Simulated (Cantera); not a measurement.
A closed system holds: 1 mol Si2H6, a varied amount of H2O, 9.3 mol H2, held at 90.0 Pa.

Cantera equilibrium calculation (NASA polynomials, part measured and part estimated; ideal gas, pure solids and liquids). Candidate condensed phases: H2O, Si, SiO2; 18 gas species. The feed counts by its element totals alone. The tables hold silica as quartz up to 1696 K and as liquid above; real silica turns to tridymite and cristobalite and melts near 1996 K. The numbers say what is thermodynamically allowed, not how fast it happens.

Stable condensed phases, one row left out:

```
T in °C \ n(H2O) in mol
         0.24 0.44 0.82  1.5  2.8  5.3  9.8   18
   1777     A    A    B    B    B    B    B    B
   1727     A    A    A    B    B    B    B    B
   1627     A    A    A    A    B    C    C    C
   1577     A    A    A    A    C    C    C    C
   1527     A    A    A    A    C    C    C    C
   1477     A    A    A    A    C    C    C    C
   1427     A    A    A    A    C    C    C    C
   1377     A    A    A    A    C    C    C    C
   1327     A    A    A    A    C    C    C    C
   1277     A    A    A    A    C    C    C    C
```

A: Si; B: gas only; C: SiO2.

Problem. Give the row for 1677 °C.

Solution. 0.24: Si; 0.44: Si; 0.82: Si; 1.5: Si; 2.8: gas only; 5.3: gas only; 9.8: SiO2; 18: SiO2.
